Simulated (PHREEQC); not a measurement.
**Acid mine or pickling water**

Model water analysis in mmol/kgw, 35 °C, pH 3.39, pe 10.8:

```csv
constituent,mmol/kgw
Na,11.3
K,0.246
Ca,1.68
Mg,5.46
Cl,3.47
S(6),11.8
Fe(3),0.0228
Ba,0.00746
```

Valence states are taken as typed.

The numbers come from PHREEQC with the ion-association model, phreeqc.dat.

```
Property                       Value
--------------------  --------------
ionic strength        0.0339 mol/kgw
specific conductance      2920 µS/cm
total alkalinity       -0.756 meq/kg
charge-balance error          -1.1 %
```

| species | molality | activity | log γ |
|---|---|---|---|
| Na+ | 0.0111 | 0.00932 | -0.074 |
| SO4-2 | 0.00855 | 0.00434 | -0.294 |
| Cl- | 0.00347 | 0.00290 | -0.078 |
| Mg+2 | 0.00325 | 0.00171 | -0.280 |
| MgSO4 | 0.00221 | 0.00223 | 0.003 |
| Ca+2 | 0.00118 | 0.000607 | -0.288 |
| CaSO4 | 0.000500 | 0.000504 | 0.003 |
| H+ | 0.000470 | 0.000407 | -0.062 |
| HSO4- | 0.000257 | 0.000216 | -0.075 |
| NaSO4- | 0.000254 | 0.000216 | -0.072 |
| K+ | 0.000237 | 0.000198 | -0.078 |
| FeSO4+ | 9.12e-6 | 7.70e-6 | -0.073 |
| KSO4- | 8.45e-6 | 7.16e-6 | -0.072 |
| FeOH+2 | 7.18e-6 | 3.66e-6 | -0.293 |

This is a speciation only: nothing precipitates in the calculation. Saturation is exceeded, for instance for Barite, Jarosite-K; the values hold only as long as no solid forms.
